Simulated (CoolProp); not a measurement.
A simple Rankine cycle with diethyl ether: condensing at 293.15 K, boiler at 0.224 MPa, turbine inlet 337.1 K, turbine efficiency 0.65, pump efficiency 0.7, no recuperator. Each further row changes one setting.

Computed with CoolProp (reference Helmholtz-energy equation of state, Thol 2014).

| case | thermal efficiency (%) | net work (kJ/kg) | heat in (kJ/kg) | turbine exit temperature (K) | volume ratio over the turbine |
|---|---|---|---|---|---|
| as stated | 6.7 | 29.5 | 438 | 315.4 | ? |
| turbine inlet 357.1 K | 6.7 | 31.8 | 476 | 335.8 | 3.73 |
| condensing temperature 285.15 K | 8.0 | ? | 456 | 310.7 | ? |
| boiler pressure 0.157 MPa | ? | 22.3 | 442 | 321.7 | 2.62 |
| turbine efficiency 0.55 | ? | 24.9 | 438 | 318.0 | 3.79 |

**Question.** Complete the blanks.

**Answer.** 
- as stated, volume ratio over the turbine: 3.75
- condensing temperature 285.15 K, net work (kJ/kg): 36.6
- condensing temperature 285.15 K, volume ratio over the turbine: 5.17
- boiler pressure 0.157 MPa, thermal efficiency (%): 5.1
- turbine efficiency 0.55, thermal efficiency (%): 5.7
